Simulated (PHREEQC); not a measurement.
Part of a PHREEQC output (ion-association model, wateq4f.dat) (species under 1e-09 mol/kgw left out):

```
Initial solution 1.

-----------------------------Solution composition------------------------------

	Elements           Molality       Moles

	Cd                1.400e-01   1.400e-01
	Cl                4.600e-01   4.600e-01
	Na                1.800e-01   1.800e-01

----------------------------Description of solution----------------------------

                                       pH  =   5.200      Charge balance
                                       pe  =   4.000
                        Activity of water  =   0.990
                 Ionic strength (mol/kgw)  =   2.874e-01
                       Mass of water (kg)  =   1.000e+00
                 Total alkalinity (eq/kg)  =   3.861e-15
                       Temperature (°C)  =  68.00
                  Electrical balance (eq)  =   6.687e-13
 Percent error, 100*(Cat-|An|)/(Cat+|An|)  =   0.00
                               Iterations  =   7
                                  Total H  = 1.110124e+02
                                  Total O  = 5.550622e+01

----------------------------Distribution of species----------------------------

                                               Log       Log       Log    mole V
   Species          Molality    Activity  Molality  Activity     Gamma  cm³/mol

   H+              8.202e-06   6.314e-06    -5.086    -5.200    -0.114      0.00
   OH-             3.339e-08   2.192e-08    -7.476    -7.659    -0.183     (0)
   H2O             5.551e+01   9.901e-01     1.744    -0.004     0.000     18.40
Cd            1.400e-01
   CdCl+           7.490e-02   5.352e-02    -1.126    -1.272    -0.146     (0)
   CdCl2           4.203e-02   4.490e-02    -1.376    -1.348     0.029     (0)
   CdCl3-          1.224e-02   8.745e-03    -1.912    -2.058    -0.146     (0)
   Cd+2            1.082e-02   2.820e-03    -1.966    -2.550    -0.584     (0)
   CdOHCl          7.227e-06   7.722e-06    -5.141    -5.112     0.029     (0)
   CdOH+           8.354e-07   5.969e-07    -6.078    -6.224    -0.146     (0)
   Cd2OH+3         1.064e-07   5.163e-09    -6.973    -8.287    -1.314     (0)
Cl            4.600e-01
   Cl-             2.643e-01   1.753e-01    -0.578    -0.756    -0.178     (0)
   CdCl+           7.490e-02   5.352e-02    -1.126    -1.272    -0.146     (0)
   CdCl2           4.203e-02   4.490e-02    -1.376    -1.348     0.029     (0)
   CdCl3-          1.224e-02   8.745e-03    -1.912    -2.058    -0.146     (0)
   CdOHCl          7.227e-06   7.722e-06    -5.141    -5.112     0.029     (0)
Na            1.800e-01
   Na+             1.800e-01   1.270e-01    -0.745    -0.896    -0.152     (0)

------------------------------Saturation indices-------------------------------

  Phase               SI** log IAP   log K(341 K,   1 atm)

  Cd(gamma)       -22.46    -10.55   11.91  Cd
  Cd(OH)2          -5.81      7.84   13.65  Cd(OH)2
  Cd(OH)2(a)       -3.97      7.84   11.81  Cd(OH)2
  CdCl2            -2.97     -4.06   -1.09  CdCl2
  CdCl2:2.5H2O     -2.29     -4.07   -1.78  CdCl2:2.5H2O
  CdCl2:H2O        -2.19     -4.07   -1.88  CdCl2:H2O
  CdMetal         -22.38    -10.55   11.83  Cd
  CdOHCl           -0.95      1.89    2.84  CdOHCl
  H2(g)           -18.40    -21.71   -3.31  H2
  H2O(g)           -0.54     -0.00    0.54  H2O
  Halite           -3.32     -1.65    1.67  NaCl
  Monteponite      -3.64      7.85   11.48  CdO
  O2(g)           -33.75    -36.84   -3.08  O2

**For a gas, SI = log10(fugacity). Fugacity = pressure * phi / 1 atm.
  For ideal gases, phi = 1.
```

What share of the Cd does its main species hold, and what mean charge does dissolved Cd carry?

CdCl+ holds 54 % of the Cd; over all its species the charge per Cd is 0.60.

No solid was allowed to form. Species that the database lacks are ignored. At this temperature some constants are extrapolated from 25 °C, and those without enthalpy data are left unchanged. Rows of some solids may be left out of the saturation table. The pe isn't typed and stays at its default of 4, so the indices of metals, sulfur and redox gases mean little. Solids whose constants lack an enthalpy keep their 25 °C log K in the table.
